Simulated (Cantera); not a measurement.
An isothermal, constant-pressure homogeneous reactor starts with C2H6 : O2 : N2 = 0.0062 : 0.01 : 1 (molar parts), equivalence ratio 2.2, at 1200 K and 970000 Pa.

Computed with Cantera and GRI-Mech 3.0 (53 species, 325 reactions).

x: mole fraction; the columns are a selection and need not sum to one.

| t (s) | x C2H6 | x O2 | x NO | x H2O | x C2H4 | x H2 | x HO2 |
|---|---|---|---|---|---|---|---|
| 1.00e-6 | 0.00610 | 0.00984 | <1e-12 | 5.82e-12 | 2.52e-11 | 2.74e-11 | 1.44e-11 |
| 5.55e-6 | 0.00610 | 0.00984 | <1e-12 | 3.08e-10 | 2.27e-9 | ___ | 1.05e-9 |
| 3.08e-5 | 0.00610 | 0.00984 | <1e-12 | 1.88e-8 | 1.66e-7 | ___ | 7.56e-8 |
| 0.000171 | 0.00609 | 0.00984 | <1e-12 | 1.32e-6 | 6.64e-6 | ___ | 2.39e-6 |
| 0.000949 | 0.00579 | 0.00974 | <1e-12 | 0.000130 | 0.000290 | ___ | 2.24e-5 |
| 0.00527 | 9.38e-5 | 0.00193 | 6.74e-10 | 0.00794 | 0.00161 | ___ | 4.48e-6 |
| 0.0292 | 2.25e-5 | 0.000282 | 4.35e-10 | 0.00913 | 0.000687 | 0.00515 | 2.92e-7 |
| 0.162 | 6.82e-6 | 4.15e-5 | 2.94e-10 | 0.00925 | 0.000454 | 0.00531 | 1.34e-8 |
| 0.901 | 2.87e-6 | 4.26e-6 | 2.12e-10 | 0.00922 | 0.000355 | 0.00543 | 4.06e-10 |
| 5.00 | 1.99e-6 | 2.39e-8 | 6.55e-11 | 0.00912 | 0.000308 | 0.00555 | 1.46e-12 |

What belongs in the gaps?


- 5.55e-6, x H2: 1.13e-9
- 3.08e-5, x H2: 8.25e-8
- 0.000171, x H2: 3.75e-6
- 0.000949, x H2: 0.000155
- 0.00527, x H2: 0.00465
